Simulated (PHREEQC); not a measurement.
A made-up water analysis in mg/L, 25 °C, pH 3.47, pe 8.7:

```tsv
constituent	mg/L
Na	189
K	2.94
Ca	145
Mg	14.1
Cl	33.1
S(6) as SO4	801
Ba	2.75
O(0) (dissolved oxygen)	0.054
Fe(3)	1.12
Zn	0.583
Mn(2)	0.839
Li	0.309
```

Na is adjusted to close the charge balance.
Valence states are taken as typed.

The numbers come from PHREEQC with the ion-association model, phreeqc.dat.

No solid was allowed to form.

Problem. What ionic strength, specific conductance does the model give?

Solution. ionic strength 0.0248 mol/kgw; specific conductance 1760 µS/cm.

Problem. In which forms is Mn present?

Solution. Mn+2 72 %, MnSO4 28 % of the Mn.

Examples of supersaturated solids here: Barite, Jarosite-K. Others may be too.
